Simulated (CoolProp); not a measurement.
Model: reference Helmholtz-energy equation of state, Akasaka 2012, in CoolProp.

**Question.** Give the vapour pressure (bar), liquid density (kg/m³), vapour density (kg/m³), enthalpy of vaporisation (kJ/kg) of saturated CF3OCH3 (HFE-143m) at 273.1, 280.8, 311.7 K.

**Answer.** 
| T (K) | p (bar) | liquid density (kg/m³) | vapour density (kg/m³) | enthalpy of vaporisation (kJ/kg) |
|---|---|---|---|---|
| 273.1 | 2.56 | 1170 | 12.4 | 198 |
| 280.8 | 3.34 | 1150 | 16.1 | 192 |
| 311.7 | 8.38 | 1040 | 40.4 | 165 |
